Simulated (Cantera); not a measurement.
# Reactions in the system N-Nb-O

Cantera with NASA thermochemical tables; ideal gases at 1 bar, condensed phases pure. Values are per mole of reaction as written; species without (g) are pure solids or liquids, kept so even where they would boil at 1 bar. NbO: taken at fixed stoichiometry.

5 N2O(g) + Nb2O5 → 2 Nb + 10 NO(g)

```csv
T (K),ΔH° (kJ),ΔS° (J/K),ΔG° (kJ),log10 K,condensed phases
1650,2342.1,881.2,888.2,-28.12,"Nb2O5(s), Nb(s)"
1850,2222.3,814.0,716.5,-20.23,"Nb2O5(l), Nb(s)"
2050,2199.3,802.2,554.9,-14.14,"Nb2O5(l), Nb(s)"
2250,2176.9,791.7,395.5,-9.18,"Nb2O5(l), Nb(s)"
2450,2155.2,782.5,238.1,-5.08,"Nb2O5(l), Nb(s)"
```

Nb2O5 + N2O(g) → 2 NbO + 2 NO2(g)

| T (K) | ΔH° (kJ) | ΔS° (J/K) | ΔG° (kJ) | log10 K | condensed phases |
|---|---|---|---|---|---|
| 1650 | 1020.3 | 181.0 | 721.7 | -22.85 | Nb2O5(s), NbO(s) |
| 1850 | 909.8 | 119.1 | 689.5 | -19.47 | Nb2O5(l), NbO(s) |
| 2050 | 896.5 | 112.2 | 666.4 | -16.98 | Nb2O5(l), NbO(s) |
| 2250 | 1054.7 | 183.7 | 641.4 | -14.89 | Nb2O5(l), NbO(l) |
| 2450 | 1042.6 | 178.5 | 605.2 | -12.90 | Nb2O5(l), NbO(l) |
